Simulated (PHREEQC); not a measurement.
Part of a PHREEQC output (ion-association model, phreeqc.dat) (species under 1e-09 mol/kgw left out):

```
Initial solution 1.

-----------------------------Solution composition------------------------------

	Elements           Molality       Moles

	C(4)              3.390e-03   3.390e-03  Equilibrium with CO2(g)
	Cl                1.400e-02   1.400e-02
	F                 2.320e-03   2.320e-03
	N(-3)             7.200e-04   7.200e-04

----------------------------Description of solution----------------------------

                                       pH  =   1.917      Charge balance
                                       pe  =   4.000
    Specific Conductance (µS/cm,  25°C)  = 5359
                        Density (g/cm³)  =   0.99735
                               Volume (L)  =   1.00338
                        Activity of water  =   0.999
                 Ionic strength (mol/kgw)  =   1.414e-02
                       Mass of water (kg)  =   1.000e+00
                 Total alkalinity (eq/kg)  =  -1.560e-02
                       Total CO2 (mol/kg)  =   3.390e-03
                       Temperature (°C)  =  25.00
                  Electrical balance (eq)  =   5.298e-18
 Percent error, 100*(Cat-|An|)/(Cat+|An|)  =   0.00
                               Iterations  =  10
                                  Total H  = 1.110309e+02
                                  Total O  = 5.551300e+01

----------------------------Distribution of species----------------------------

                                               Log       Log       Log    mole V
   Species          Molality    Activity  Molality  Activity     Gamma  cm³/mol

   H+              1.342e-02   1.210e-02    -1.872    -1.917    -0.045      0.00
   H2O             5.551e+01   9.994e-01     1.744    -0.000     0.000     18.07
C(4)          3.390e-03
   CO2             3.390e-03   3.401e-03    -2.470    -2.468     0.001     34.43
   (CO2)2          2.116e-07   2.123e-07    -6.674    -6.673     0.001     68.87
   HCO3-           1.402e-07   1.249e-07    -6.853    -6.903    -0.050     24.80
Cl            1.400e-02
   Cl-             1.400e-02   1.240e-02    -1.854    -1.907    -0.053     18.16
F             2.320e-03
   HF              2.181e-03   2.188e-03    -2.661    -2.660     0.001     12.50
   F-              1.364e-04   1.206e-04    -3.865    -3.919    -0.053     -1.23
   HF2-            1.142e-06   1.013e-06    -5.943    -5.995    -0.052     22.14
N(-3)         7.200e-04
   NH4+            7.200e-04   6.340e-04    -3.143    -3.198    -0.055     18.04

------------------------------Saturation indices-------------------------------

  Phase               SI** log IAP   log K(298 K,   1 atm)

  CO2(g)           -1.00     -2.47   -1.47  CO2	 Pressure   0.1 atm, phi 0.999
  H2(g)           -11.88    -14.98   -3.10  H2
  H2O(g)           -1.50     -0.00    1.50  H2O
  NH3(g)          -12.32    -10.52    1.80  NH3
  O2(g)           -59.52    -62.41   -2.89  O2

**For a gas, SI = log10(fugacity). Fugacity = pressure * phi / 1 atm.
  For ideal gases, phi = 1.
```

### Question
What share of the F does its main species hold, and what mean charge does dissolved F carry?

### Answer
HF holds 94 % of the F; over all its species the charge per F is -0.06.

This is a speciation only: nothing precipitates in the calculation. Rows of some solids may be left out of the saturation table. The pe isn't typed and stays at its default of 4, so the indices of metals, sulfur and redox gases mean little.
